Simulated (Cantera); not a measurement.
Source: NASA polynomial tables (part measured, part estimated), evaluated in Cantera. Values are per mole of reaction as written; species without (g) are pure solids or liquids, kept so even where they would boil at 1 bar.

Between 300 and 775 K, where is each reaction favourable under standard conditions?
- 3 CsCl + NH4Cl ⇌ 4 HCl(g) + N(g) + 3 Cs(g)


- 3 CsCl + NH4Cl ⇌ 4 HCl(g) + N(g) + 3 Cs(g): ΔG° is 1667 kJ at 300 K and 1198 kJ at 775 K; it stays positive (K < 1). ΔH° is 1925 kJ and ΔS° 938 J/K at 775 K.
